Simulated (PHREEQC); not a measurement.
## Buffer: an equilibrium model

Make-up at 5 °C: 19 mmol/kgw NaH2PO4, 0.14 mmol/kgw Na2CO3 and 38 mmol/kgw NaCl. Closed to the air; pH follows from the charge balance.

Equilibrium calculation in PHREEQC: ion-association model, wateq4f.dat.

This is a speciation only: nothing precipitates in the calculation.

**Question.** Estimate the pH.

**Answer.** pH 5.17.

**Question.** In which forms is P present?

**Answer.** H2PO4- 98 %, HPO4-2 1.5 % of the P.

Species that the database lacks are ignored. H3PO4, which wateq4f.dat lacks, is added to it with the constant of phreeqc.dat. Away from 25 °C the constants follow the database's enthalpies or fits; those with neither stay at their 25 °C values.
